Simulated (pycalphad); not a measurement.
CALPHAD calculation (pycalphad, COST 507 light-alloy database (1999)), 1 atm. The data set is of 1999 and partly superseded. Amounts are mole fractions of atoms.

Question: Give the equilibrium state of Mg-2.226Si-5.489Cu (wt.%) at 700 K.

Answer: hcp, fraction 0.875, with <0.01 Si, 0.06 Cu wt.%; CUMG2, fraction 0.065, with no Si, 56.7 Cu wt.%; MG2SI, fraction 0.060, with 36.6 Si, no Cu wt.%.

Question: Give the equilibrium state of Mg-2.226Si-5.489Cu (wt.%) at 900 K.

Answer: 
```
T = 900.00 K, P = 101325 Pa, N = 1 mol of atoms
G = -41870 J/mol, H = 24125 J/mol, S = 73.33 J/(mol K)  (SER reference)
chemical potentials (J/mol): Mg -39956, Si -81407, Cu -89707
phase             fraction      x(Mg)      x(Si)      x(Cu)
LIQUID              0.9856     0.9625     0.0154     0.0221
MG2SI               0.0144     0.6667     0.3333       none
```

Database names, with the compositions (at.%) that they take in these runs: MG2SI: Mg 67 Si 33; CUMG2: Mg 67 Cu 33. An entry "none" or "no" means that the model of the phase leaves that element out.
